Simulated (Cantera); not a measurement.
# Stirred combustor or abatement burner

A perfectly stirred reactor is fed with C₂H₆ : O₂ : N₂ = 1 : 4.67 : 17.5 (molar parts), equivalence ratio 0.75, at 670000 Pa; it is adiabatic with a 425 K inlet, and is followed from long to short residence time, starting on the burning branch (τ in s: 0.4, 0.16, 0.063, 0.025, 0.01, 0.004, 0.0016, 0.00064, 0.00025, 0.0001, 4e-05).

Cantera simulation using GRI-Mech 3.0 (53 species, 325 reactions); the numbers are that mechanism's predictions, not measurements.

| τ (s) | T (K) | x C₂H₆ | x O₂ | x HCN | x O | x NO₂ | x NO |
|---|---|---|---|---|---|---|---|
| 0.40 | 2056 | 3.72e-8 | 0.0485 | 2.32e-8 | 8.95e-5 | 2.78e-6 | 0.00140 |
| 0.16 | 2057 | 9.13e-8 | 0.0489 | 3.14e-8 | 9.38e-5 | 1.57e-6 | 0.000781 |
| 0.063 | 2057 | 2.25e-7 | 0.0491 | 3.88e-8 | 0.000102 | 8.47e-7 | 0.000403 |
| 0.025 | 2056 | 5.37e-7 | 0.0492 | 4.59e-8 | 0.000121 | 4.88e-7 | 0.000214 |
| 0.010 | 2052 | 1.22e-6 | 0.0494 | 5.52e-8 | 0.000161 | 3.31e-7 | 0.000127 |
| 0.0040 | 2045 | 2.64e-6 | 0.0496 | 6.95e-8 | 0.000242 | 2.62e-7 | 8.70e-5 |
| 0.0016 | 2033 | 5.47e-6 | 0.0501 | 9.08e-8 | 0.000388 | 2.17e-7 | 6.51e-5 |
| 0.00064 | 2012 | 1.11e-5 | 0.0509 | 1.22e-7 | 0.000627 | 1.67e-7 | 4.93e-5 |
| 0.00025 | 1978 | 2.35e-5 | 0.0526 | 1.78e-7 | 0.000980 | 1.16e-7 | 3.59e-5 |
| 0.00010 | 1925 | 5.22e-5 | 0.0556 | 2.85e-7 | 0.00136 | 7.49e-8 | 2.46e-5 |
| 4.0e-5 | 1824 | 0.000156 | 0.0628 | 4.89e-7 | 0.00137 | 3.81e-8 | 1.17e-5 |
x: mole fraction; the columns are a selection and need not sum to one.
